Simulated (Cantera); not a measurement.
A perfectly stirred reactor is fed with C₂H₆ : O₂ : N₂ = 1 : 4.43 : 16.7 (molar parts), at 2930 Torr; it is adiabatic with a 450 K inlet, and is followed from long to short residence time, starting on the burning branch (τ in s: 0.1, 0.047, 0.022, 0.01, 0.0048, 0.0022, 0.001, 0.00048, 0.00022, 0.0001, 4.8e-05, 2.2e-05).

Computed with Cantera and GRI-Mech 3.0 (53 species, 325 reactions).

**Question.** What does this change do: 0.3 parts H2O added?

**Answer.** 
```tsv
quantity	before	after
blow-out, bracketed by the residence times tried	burning at 48.0 µs, out at 22.0 µs	burning at 48.0 µs, out at 22.0 µs
x(C₂H₆) at τ = 0.100 s	1.37e-7	1.50e-7
x(O₂) at τ = 0.100 s	0.0405	0.0401
x(NO₂) at τ = 0.100 s	1.29e-6	1.02e-6
x(CH₃) at τ = 0.100 s	3.64e-7	3.80e-7
x(C₂H₄) at τ = 0.100 s	4.20e-7	4.69e-7
x(C₂H₆) at τ = 1.00 ms	7.89e-6	8.42e-6
x(O₂) at τ = 1.00 ms	0.0432	0.0426
x(NO₂) at τ = 1.00 ms	1.48e-7	1.26e-7
x(CH₃) at τ = 1.00 ms	9.29e-6	9.48e-6
x(C₂H₄) at τ = 1.00 ms	1.73e-5	1.89e-5
```
